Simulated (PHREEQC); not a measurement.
PHREEQC input (ion-association model, phreeqc.dat):

```
SOLUTION 1
  temp 70
  units mol/kgw
  pH 7 charge
  Br 0.027
END
```

Output (species under 1e-08 mol/kgw left out):

```
Initial solution 1.

-----------------------------Solution composition------------------------------

	Elements           Molality       Moles

	Br                2.700e-02   2.700e-02

----------------------------Description of solution----------------------------

                                       pH  =   1.630      Charge balance
                                       pe  =   4.000
    Specific Conductance (µS/cm,  70°C)  = 22503
                        Density (g/cm³)  =   0.97925
                               Volume (L)  =   1.02343
                        Activity of water  =   0.999
                 Ionic strength (mol/kgw)  =   2.700e-02
                       Mass of water (kg)  =   1.000e+00
                 Total alkalinity (eq/kg)  =  -2.700e-02
                       Temperature (°C)  =  70.00
                  Electrical balance (eq)  =  -7.319e-19
 Percent error, 100*(Cat-|An|)/(Cat+|An|)  =  -0.00
                               Iterations  =   9
                                  Total H  = 1.110394e+02
                                  Total O  = 5.550622e+01

----------------------------Distribution of species----------------------------

                                               Log       Log       Log    mole V
   Species          Molality    Activity  Molality  Activity     Gamma  cm³/mol

   H+              2.700e-02   2.345e-02    -1.569    -1.630    -0.061      0.00
   H2O             5.551e+01   9.991e-01     1.744    -0.000     0.000     18.43
Br            2.700e-02
   Br-             2.700e-02   2.253e-02    -1.569    -1.647    -0.079     25.12

------------------------------Saturation indices-------------------------------

  Phase               SI** log IAP   log K(343 K,   1 atm)

  H2(g)           -11.44    -14.58   -3.14  H2
  H2O(g)           -0.52     -0.00    0.51  H2O
  O2(g)           -47.52    -50.60   -3.09  O2

**For a gas, SI = log10(fugacity). Fugacity = pressure * phi / 1 atm.
  For ideal gases, phi = 1.
```

No solid was allowed to form. Away from 25 °C the constants follow the database's enthalpies or fits; those with neither stay at their 25 °C values. Rows of some solids may be left out of the saturation table. The pe isn't typed and stays at its default of 4, so the indices of metals, sulfur and redox gases mean little. Solids whose constants lack an enthalpy keep their 25 °C log K in the table.
